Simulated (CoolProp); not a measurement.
The fluid at 98.16 K and 2.01 MPa (liquid) is heated at constant pressure to 164.5 K. The same conditions are run with several fluids, on thermodynamics alone (safety and materials aside).

The numbers come from the reference Helmholtz-energy equation of state of each fluid (nitrogen: Span 2000; 1-butene: Lemmon 2005; ethane: Bücker 2006; propylene: Lemmon 2013; dry air: Lemmon 2000) in CoolProp. Blends and air are pseudo-pure fits.

Question: Rank nitrogen, 1-butene, ethane, propylene, dry air by heat (kJ/kg), highest first.

Answer: dry air (237), nitrogen (233), ethane (153), propylene (138), 1-butene (126)

```tsv
fluid	final phase	final density (kg/m³)
nitrogen	gas	45.1
1-butene	liquid	736
ethane	liquid	570
propylene	liquid	683
dry air	gas	47.0
```
